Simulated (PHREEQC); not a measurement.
Dissolve 0.00114 mol RbCl and 0.051 mol Cu(NO3)2 per kg of water at 20 °C. Closed to the air; pH follows from the charge balance.

All values are PHREEQC results (ion-association model, wateq4f.dat), not measurements.

**Question.** Give the saturation index SI = log(IAP/K) of Cu(OH)2 (Cu(OH)2), Atacamite (Cu2(OH)3Cl), before anything precipitates. Which could form?

**Answer.** Cu(OH)2 -1.71; Atacamite -0.85. All of them are undersaturated. (pH 4.43.)

A positive SI says that a solid can form, not how fast.
